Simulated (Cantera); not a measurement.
Predominance diagram of Mg at 352 °C against the partial pressures of O₂ and Cl₂ (log10, bar). Source: NASA polynomial tables (part measured, part estimated), evaluated in Cantera. Candidates: Mg(s), MgCl₂(s), MgO(s). Only these pure phases compete in this equilibrium. Not in the tables: oxide halides.

Question: Which phase is stable at these pairs, and which metal-bearing vapour leads over it? (-2.9, -36.8); (-51.4, -42); (-8.6, -21); (-2.9, -15.8); (-37.1, 0); (-34.3, -5.2); (-8.6, -42)

Answer: 
| log p(O₂) | log p(Cl₂) | phase | chief vapour | log p (bar) |
|---|---|---|---|---|
| -2.9 | -36.8 | MgO(s) | MgO | -45.5 |
| -51.4 | -42 | MgO(s) | Mg | -25.2 |
| -8.6 | -21 | MgO(s) | MgCl₂ | -27.4 |
| -2.9 | -15.8 | MgO(s) | MgCl₂ | -25.1 |
| -37.1 | 0 | MgCl₂(s) | MgCl₂ | -11.2 |
| -34.3 | -5.2 | MgCl₂(s) | MgCl₂ | -11.2 |
| -8.6 | -42 | MgO(s) | MgO | -45.5 |
